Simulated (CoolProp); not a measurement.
Vapour pressure (MPa) of CF3OCH3 (HFE-143m): the reference equation beside estimates from Tc = 104.8 °C, pc = 3.645 MPa, ω = 0.289. Clausius-Clapeyron is anchored at 20.65 °C with a constant enthalpy of vaporisation of 18.17 kJ/mol.

The numbers come from the reference Helmholtz-energy equation of state, Akasaka 2012 in CoolProp.

```
T (°C)  reference  Lee-Kesler  Clausius-Clapeyron  van der Waals  Redlich-Kwong  Soave-Redlich-Kwong
------  ---------  ----------  ------------------  -------------  -------------  -------------------
9.45       0.3545      0.3572              0.3758          1.015         0.5434               0.3574
15.05      0.4246      0.4281              0.4367          1.116         0.6313               0.4287
20.65      0.5047      0.5090              0.5047          1.222         0.7286               0.5103
26.25      0.5956      0.6007              0.5800          1.336         0.8360               0.6031
31.85      0.6983      0.7042              0.6632          1.455         0.9539               0.7080
37.45      0.8138      0.8203              0.7546          1.581          1.083               0.8260
43.05      0.9429      0.9499              0.8548          1.714          1.223               0.9581
48.65       1.087       1.094              0.9641          1.853          1.375                1.105
54.25       1.246       1.254               1.083          2.000          1.539                1.268
59.85       1.423       1.431               1.211          2.153          1.716                1.449
65.45       1.618       1.626               1.350          2.313          1.906                1.647
71.05       1.832       1.840               1.500          2.481          2.110                1.865
76.65       2.067       2.075               1.660          2.656          2.328                2.103
82.25       2.324       2.333               1.832          2.838          2.560                2.362
```

Absolute difference from the reference over all 14 rows, mean and median: Lee-Kesler 0.7 and 0.7 %, Clausius-Clapeyron 10.6 and 10.3 %, van der Waals 86.5 and 76.1 %, Redlich-Kwong 29.5 and 28.1 %, Soave-Redlich-Kwong 1.5 and 1.6 %.
